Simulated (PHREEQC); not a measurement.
Part of a PHREEQC output (ion-association model, phreeqc.dat) (species under 1e-09 mol/kgw left out):

```
Initial solution 1.

-----------------------------Solution composition------------------------------

	Elements           Molality       Moles

	S(6)              3.600e-03   3.600e-03

----------------------------Description of solution----------------------------

                                       pH  =   2.235      Charge balance
                                       pe  =   4.000
    Specific Conductance (µS/cm,  25°C)  = 2510
                        Density (g/cm³)  =   1.01055
                               Volume (L)  =   0.98991
                        Activity of water  =   1.000
                 Ionic strength (mol/kgw)  =   9.100e-03
                       Mass of water (kg)  =   1.000e+00
                 Total alkalinity (eq/kg)  =  -7.200e-03
                       Temperature (°C)  =  25.00
                           Pressure (atm)  = 300.00
                  Electrical balance (eq)  =   2.463e-16
 Percent error, 100*(Cat-|An|)/(Cat+|An|)  =   0.00
                               Iterations  =  10
                                  Total H  = 1.110196e+02
                                  Total O  = 5.552062e+01

----------------------------Distribution of species----------------------------

                                               Log       Log       Log    mole V
   Species          Molality    Activity  Molality  Activity     Gamma  cm³/mol

   H+              6.350e-03   5.826e-03    -2.197    -2.235    -0.037      0.00
   H2O             5.551e+01   9.998e-01     1.744    -0.000     0.000     17.83
S(6)          3.600e-03
   SO4-2           2.750e-03   1.875e-03    -2.561    -2.727    -0.166     13.52
   HSO4-           8.501e-04   7.710e-04    -3.071    -3.113    -0.042     39.74

------------------------------Saturation indices-------------------------------

  Phase               SI** log IAP   log K(298 K, 300 atm)

  H2(g)           -12.52    -15.77   -3.25  H2
  H2O(g)           -1.41     -0.00    1.41  H2O
  O2(g)           -58.06    -61.11   -3.05  O2

**For a gas, SI = log10(fugacity). Fugacity = pressure * phi / 1 atm.
  For ideal gases, phi = 1.
```

### Question
What share of the S does its main species hold, and what mean charge does dissolved S carry?

### Answer
SO4-2 holds 76 % of the S; over all its species the charge per S is -1.76.

No solid was allowed to form. Under pressure, the constants of complexes without a molar volume in the database are unreliable. Rows of some solids may be left out of the saturation table. The pe isn't typed and stays at its default of 4, so the indices of metals, sulfur and redox gases mean little. Solids without a molar volume get a wrong pressure term in the table.
